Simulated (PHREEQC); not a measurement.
Solution A (0.018 mol/kgw Pb(NO3)2, 0.00022 mol/kgw ZnCl2 and 0.009 mol/kgw HCl) is mixed with solution B (19 mmol/kgw CdSO4 and 0.037 mmol/kgw HCl) at 25 °C; shares are by mass of water, 1 kg in all. O2 is buffered at 0.21 atm. The system is closed to CO2. Precipitation was switched off in this run.

The series has 11 steps of share of solution B, from 0 to 1.

Computed with PHREEQC (ion-association model, wateq4f.dat).

### Question
Between which two steps does the pH jump most, and from what to what?

### Answer
Between share of solution B = 0.9 and 1: from 3.25 to 4.67.

Along this series the solution becomes supersaturated in solids that the run did not let form, among them Anglesite. Complexes and solids missing from the database can't appear.
